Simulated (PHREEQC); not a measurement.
Make-up at 25 °C: 0.11 mol/kgw SrCl2, 0.043 mol/kgw Na2SO4 and 0.0033 mol/kgw KCl. Closed to the air; pH follows from the charge balance.

Computed with PHREEQC (Pitzer model, pitzer.dat).

This is a speciation only: nothing precipitates in the calculation.

Question: What activity of water, density does the model give?

Answer: activity of water 0.993; density 1.018 g/cm³.

The solution is supersaturated, for example in Celestite, so a real one may precipitate; this is no full list. Complexes and solids missing from the database can't appear.
